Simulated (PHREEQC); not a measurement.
PHREEQC input (ion-association model, phreeqc.dat):

```
SOLUTION 1
  temp 30
  units mol/kgw
  pH 7 charge
  N(5) 0.0036
  Cu(2) 0.0018
  Cl 0.0044
  S(6) 0.00056
  Na 0.00112
END
```

Output (species under 1e-08 mol/kgw left out):

```
Initial solution 1.

-----------------------------Solution composition------------------------------

	Elements           Molality       Moles

	Cl                4.400e-03   4.400e-03
	Cu(2)             1.800e-03   1.800e-03
	N(5)              3.600e-03   3.600e-03
	Na                1.120e-03   1.120e-03
	S(6)              5.600e-04   5.600e-04

----------------------------Description of solution----------------------------

                                       pH  =   2.409      Charge balance
                                       pe  =   4.000
    Specific Conductance (µS/cm,  30°C)  = 2469
                        Density (g/cm³)  =   0.99607
                               Volume (L)  =   1.00453
                        Activity of water  =   1.000
                 Ionic strength (mol/kgw)  =   1.097e-02
                       Mass of water (kg)  =   1.000e+00
                 Total alkalinity (eq/kg)  =  -4.400e-03
                       Temperature (°C)  =  30.00
                  Electrical balance (eq)  =   1.953e-11
 Percent error, 100*(Cat-|An|)/(Cat+|An|)  =   0.00
                               Iterations  =   9
                                  Total H  = 1.110168e+02
                                  Total O  = 5.551926e+01

----------------------------Distribution of species----------------------------

                                               Log       Log       Log    mole V
   Species          Molality    Activity  Molality  Activity     Gamma  cm³/mol

   H+              4.282e-03   3.896e-03    -2.368    -2.409    -0.041      0.00
   H2O             5.551e+01   9.997e-01     1.744    -0.000     0.000     18.09
Cl            4.400e-03
   Cl-             4.383e-03   3.927e-03    -2.358    -2.406    -0.048     18.26
   CuCl+           1.713e-05   1.536e-05    -4.766    -4.814    -0.047     -0.50
   CuCl2           3.407e-08   3.415e-08    -7.468    -7.467     0.001     36.41
Cu(2)         1.800e-03
   Cu+2            1.723e-03   1.142e-03    -2.764    -2.942    -0.179    -26.44
   CuSO4           5.997e-05   6.013e-05    -4.222    -4.221     0.001     13.67
   CuCl+           1.713e-05   1.536e-05    -4.766    -4.814    -0.047     -0.50
   CuCl2           3.407e-08   3.415e-08    -7.468    -7.467     0.001     36.41
N(5)          3.600e-03
   NO3-            3.600e-03   3.217e-03    -2.444    -2.493    -0.049     30.00
Na            1.120e-03
   Na+             1.119e-03   1.005e-03    -2.951    -2.998    -0.046     -1.13
   NaSO4-          1.439e-06   1.296e-06    -5.842    -5.887    -0.045     14.19
S(6)          5.600e-04
   SO4-2           3.810e-04   2.493e-04    -3.419    -3.603    -0.184     15.35
   HSO4-           1.176e-04   1.055e-04    -3.930    -3.977    -0.047     40.65
   CuSO4           5.997e-05   6.013e-05    -4.222    -4.221     0.001     13.67
   NaSO4-          1.439e-06   1.296e-06    -5.842    -5.887    -0.045     14.19

------------------------------Saturation indices-------------------------------

  Phase               SI** log IAP   log K(303 K,   1 atm)

  H2(g)           -12.88    -15.99   -3.11  H2
  H2O(g)           -1.38     -0.00    1.38  H2O
  Halite           -6.98     -5.40    1.57  NaCl
  O2(g)           -55.89    -58.81   -2.93  O2

**For a gas, SI = log10(fugacity). Fugacity = pressure * phi / 1 atm.
  For ideal gases, phi = 1.
```

This is a speciation only: nothing precipitates in the calculation. Rows of some solids may be left out of the saturation table. The pe isn't typed and stays at its default of 4, so the indices of metals, sulfur and redox gases mean little.
